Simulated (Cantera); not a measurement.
## Ti(OiPr)4 + H2 + N2 (titanium nitride, carbide and oxide coatings)

Feed: 1 mol Ti(OiPr)4, 6.4 mol H2, 190 mol N2, equilibrated at 350 Pa.

Cantera equilibrium calculation (NASA polynomials, part measured and part estimated; ideal gas, pure solids and liquids). Candidate condensed phases: C, C6H6, C7H8, C8H18, H2O, Ti, TiC, TiN, TiO, TiO2, Ti2O3, Ti3O5, Ti4O7; 139 gas species. The feed counts by its element totals alone. TiN, TiC: taken at fixed stoichiometry. Condensed phases not in the tables: solid solutions among these carbides, nitrides and lower oxides. Kinetics and transport are ignored.

From 1048 K to 1348 K the condensed part is C(graphite) + TiN(s). From 1448 K to 1948 K the condensed part is C(graphite) + TiC(s).

```csv
T (K),log p N2,log p H2,log p CO,log p H,log p HCN,log p HNC,log p C2H2 (acetylene),log p CN,n C(graphite),n TiN(s),n TiC(s)
1048,-2.51,-3.48,-4.18,-9.85,-7.96,-10.64,-11.88,<-14,8.00,1.00,0
1148,-2.51,-3.48,-4.18,-8.88,-7.38,-9.80,-10.91,<-14,8.00,1.00,0
1248,-2.51,-3.48,-4.18,-8.07,-6.90,-9.10,-10.09,-14.37,7.99,1.00,0
1348,-2.51,-3.48,-4.18,-7.37,-6.49,-8.50,-9.40,-13.01,7.98,1.00,0
1448,-2.51,-3.48,-4.19,-6.77,-6.13,-7.98,-8.80,-11.84,6.95,0,1.00
1548,-2.51,-3.48,-4.19,-6.25,-5.83,-7.53,-8.28,-10.82,6.91,0,1.00
1648,-2.51,-3.48,-4.19,-5.79,-5.56,-7.14,-7.83,-9.93,6.82,0,1.00
1748,-2.51,-3.48,-4.19,-5.38,-5.32,-6.79,-7.43,-9.14,6.69,0,1.00
1848,-2.51,-3.49,-4.19,-5.02,-5.11,-6.49,-7.08,-8.44,6.50,0,1.000
1948,-2.51,-3.50,-4.19,-4.70,-4.93,-6.22,-6.77,-7.81,6.22,0,1.000
```
log p: log10 of the partial pressure in bar; n: condensed amount in mol.
